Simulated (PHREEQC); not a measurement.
Part of a PHREEQC output (ion-association model, wateq4f.dat) (species under 1e-09 mol/kgw left out):

```
Initial solution 1.

-----------------------------Solution composition------------------------------

	Elements           Molality       Moles

	Cl                1.118e-02   1.118e-02
	Na                1.112e-02   1.112e-02
	Ni                2.700e-03   2.700e-03
	P                 1.200e-04   1.200e-04
	S(6)              2.700e-03   2.700e-03
	Zn                9.200e-05   9.200e-05

----------------------------Description of solution----------------------------

                                       pH  =   5.528      Charge balance
                                       pe  =   4.000
                        Activity of water  =   1.000
                 Ionic strength (mol/kgw)  =   2.057e-02
                       Mass of water (kg)  =   1.000e+00
                 Total alkalinity (eq/kg)  =   2.135e-18
                       Temperature (°C)  =  25.00
                  Electrical balance (eq)  =  -5.225e-18
 Percent error, 100*(Cat-|An|)/(Cat+|An|)  =  -0.00
                               Iterations  =   7
                                  Total H  = 1.110127e+02
                                  Total O  = 5.551750e+01

----------------------------Distribution of species----------------------------

                                               Log       Log       Log    mole V
   Species          Molality    Activity  Molality  Activity     Gamma  cm³/mol

   H+              3.337e-06   2.965e-06    -5.477    -5.528    -0.051      0.00
   OH-             3.900e-09   3.375e-09    -8.409    -8.472    -0.063     (0)
   H2O             5.551e+01   9.995e-01     1.744    -0.000     0.000     18.07
Cl            1.118e-02
   Cl-             1.114e-02   9.650e-03    -1.953    -2.015    -0.062     (0)
   NiCl+           3.699e-05   3.216e-05    -4.432    -4.493    -0.061     (0)
   ZnCl+           1.354e-06   1.175e-06    -5.869    -5.930    -0.062     (0)
   NiCl2           1.121e-06   1.127e-06    -5.950    -5.948     0.002     (0)
   ZnCl2           1.181e-08   1.187e-08    -7.928    -7.926     0.002     (0)
   ZnOHCl          4.850e-09   4.873e-09    -8.314    -8.312     0.002     (0)
Na            1.112e-02
   Na+             1.105e-02   9.622e-03    -1.957    -2.017    -0.060     (0)
   NaSO4-          7.256e-05   6.344e-05    -4.139    -4.198    -0.058     (0)
   NaHPO4-         4.567e-08   3.993e-08    -7.340    -7.399    -0.058     (0)
Ni            2.700e-03
   Ni+2            2.323e-03   1.327e-03    -2.634    -2.877    -0.243     (0)
   NiSO4           3.387e-04   3.403e-04    -3.470    -3.468     0.002     (0)
   NiCl+           3.699e-05   3.216e-05    -4.432    -4.493    -0.061     (0)
   NiCl2           1.121e-06   1.127e-06    -5.950    -5.948     0.002     (0)
   NiOH+           7.103e-08   6.175e-08    -7.149    -7.209    -0.061     (0)
   Ni(SO4)2-2      4.210e-08   2.405e-08    -7.376    -7.619    -0.243     (0)
P             1.200e-04
   H2PO4-          1.162e-04   1.016e-04    -3.935    -3.993    -0.058     (0)
   HPO4-2          3.672e-06   2.129e-06    -5.435    -5.672    -0.237     (0)
   NaHPO4-         4.567e-08   3.993e-08    -7.340    -7.399    -0.058     (0)
   H3PO4           4.415e-08   4.436e-08    -7.355    -7.353     0.002     (0)
S(6)          2.700e-03
   SO4-2           2.274e-03   1.316e-03    -2.643    -2.881    -0.238     (0)
   NiSO4           3.387e-04   3.403e-04    -3.470    -3.468     0.002     (0)
   NaSO4-          7.256e-05   6.344e-05    -4.139    -4.198    -0.058     (0)
   ZnSO4           1.388e-05   1.395e-05    -4.858    -4.855     0.002     (0)
   HSO4-           4.357e-07   3.792e-07    -6.361    -6.421    -0.060     (0)
   Zn(SO4)2-2      2.612e-07   1.492e-07    -6.583    -6.826    -0.243     (0)
   Ni(SO4)2-2      4.210e-08   2.405e-08    -7.376    -7.619    -0.243     (0)
Zn            9.200e-05
   Zn+2            7.647e-05   4.523e-05    -4.117    -4.345    -0.228     (0)
   ZnSO4           1.388e-05   1.395e-05    -4.858    -4.855     0.002     (0)
   ZnCl+           1.354e-06   1.175e-06    -5.869    -5.930    -0.062     (0)
   Zn(SO4)2-2      2.612e-07   1.492e-07    -6.583    -6.826    -0.243     (0)
   ZnOH+           1.923e-08   1.672e-08    -7.716    -7.777    -0.061     (0)
   ZnCl2           1.181e-08   1.187e-08    -7.928    -7.926     0.002     (0)
   ZnOHCl          4.850e-09   4.873e-09    -8.314    -8.312     0.002     (0)

------------------------------Saturation indices-------------------------------

  Phase               SI** log IAP   log K(298 K,   1 atm)

  Bianchite        -5.46     -7.23   -1.76  ZnSO4:6H2O
  Bunsenite        -4.27      8.18   12.45  NiO
  Goslarite        -5.27     -7.23   -1.96  ZnSO4:7H2O
  H2(g)           -19.06    -22.21   -3.15  H2
  H2O(g)           -1.51     -0.00    1.51  H2O
  Halite           -5.61     -4.03    1.58  NaCl
  Mirabilite       -5.80     -6.92   -1.11  Na2SO4:10H2O
  Morenosite       -3.40     -5.76   -2.36  NiSO4:7H2O
  Ni(OH)2          -2.62      8.18   10.80  Ni(OH)2
  Ni3(PO4)2        -2.31    -33.61  -31.30  Ni3(PO4)2
  Ni4(OH)6SO4     -13.22     18.78   32.00  Ni4(OH)6SO4
  O2(g)           -45.08    -47.97   -2.89  O2
  Retgersite       -3.72     -5.76   -2.04  NiSO4:6H2O
  Thenardite       -6.74     -6.91   -0.18  Na2SO4
  Zincite(c)       -4.43      6.71   11.14  ZnO
  Zincosite       -10.24     -7.23    3.01  ZnSO4
  Zn(OH)2-a        -5.74      6.71   12.45  Zn(OH)2
  Zn(OH)2-b        -5.04      6.71   11.75  Zn(OH)2
  Zn(OH)2-c        -5.49      6.71   12.20  Zn(OH)2
  Zn(OH)2-e        -4.79      6.71   11.50  Zn(OH)2
  Zn(OH)2-g        -5.00      6.71   11.71  Zn(OH)2
  Zn2(OH)2SO4      -8.01     -0.51    7.50  Zn2(OH)2SO4
  Zn2(OH)3Cl       -9.32      5.88   15.20  Zn2(OH)3Cl
  Zn3(PO4)2:4w     -5.97    -38.01  -32.04  Zn3(PO4)2:4H2O
  Zn3O(SO4)2      -26.76     -7.74   19.02  ZnO:2ZnSO4
  Zn4(OH)6SO4     -15.49     12.91   28.40  Zn4(OH)6SO4
  Zn5(OH)8Cl2     -20.03     18.47   38.50  Zn5(OH)8Cl2
  ZnCl2           -15.41     -8.38    7.03  ZnCl2
  ZnMetal         -38.10    -12.34   25.76  Zn
  ZnO(a)           -4.60      6.71   11.31  ZnO
  ZnSO4:H2O        -6.66     -7.23   -0.57  ZnSO4:H2O

**For a gas, SI = log10(fugacity). Fugacity = pressure * phi / 1 atm.
  For ideal gases, phi = 1.
```

Question: What share of the Zn does its main species hold, and what mean charge does dissolved Zn carry?

Answer: Zn+2 holds 83 % of the Zn; over all its species the charge per Zn is 1.67.

This is a speciation only: nothing precipitates in the calculation. H3PO4, which wateq4f.dat lacks, is added to it with the constant of phreeqc.dat. The database has no phosphate complexes of Zn, Ni. Rows of some solids may be left out of the saturation table. The pe isn't typed and stays at its default of 4, so the indices of metals, sulfur and redox gases mean little.
